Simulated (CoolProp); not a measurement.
A single-stage vapour-compression cycle with the fluid: evaporating at 229.15 K (dew point), condensing at 276.15 K (bubble point), superheat 8 K, subcooling 0 K, compressor efficiency 0.8, no pressure losses. The same conditions are run with several fluids, on thermodynamics alone (safety and materials aside).

Model: reference Helmholtz-energy equation of state of each fluid (C2F6 (R116): Lemmon 2006; 1-butene: Lemmon 2005; R22: Kamei 1995; R125: Lemmon 2005; sulfur dioxide: Gao 2016; R13: Platzer 1990), in CoolProp. The equations of Platzer and Polt are older, rougher fits.

Problem. Rank C2F6 (R116), 1-butene, R22, R125, sulfur dioxide, R13 by cooling COP, highest first.

Solution. 1-butene (3.31), R22 (3.20), sulfur dioxide (3.11), R125 (3.01), R13 (2.65), C2F6 (R116) (2.24)

```json
[
 {"fluid": "C2F6 (R116)", "pressure ratio": "4.28", "discharge temperature (K)": "287.3", "refrigerating effect (kJ/kg)": "50.1", "volumetric capacity (kJ/m³)": "1850"},
 {"fluid": "1-butene", "pressure ratio": "8.18", "discharge temperature (K)": "311.2", "refrigerating effect (kJ/kg)": "337", "volumetric capacity (kJ/m³)": "170"},
 {"fluid": "R22", "pressure ratio": "6.30", "discharge temperature (K)": "335.2", "refrigerating effect (kJ/kg)": "188", "volumetric capacity (kJ/m³)": "737"},
 {"fluid": "R125", "pressure ratio": "5.97", "discharge temperature (K)": "296.5", "refrigerating effect (kJ/kg)": "112", "volumetric capacity (kJ/m³)": "876"},
 {"fluid": "sulfur dioxide", "pressure ratio": "10.4", "discharge temperature (K)": "418.9", "refrigerating effect (kJ/kg)": "359", "volumetric capacity (kJ/m³)": "199"},
 {"fluid": "R13", "pressure ratio": "4.06", "discharge temperature (K)": "305.4", "refrigerating effect (kJ/kg)": "82.1", "volumetric capacity (kJ/m³)": "2560"}
]
```
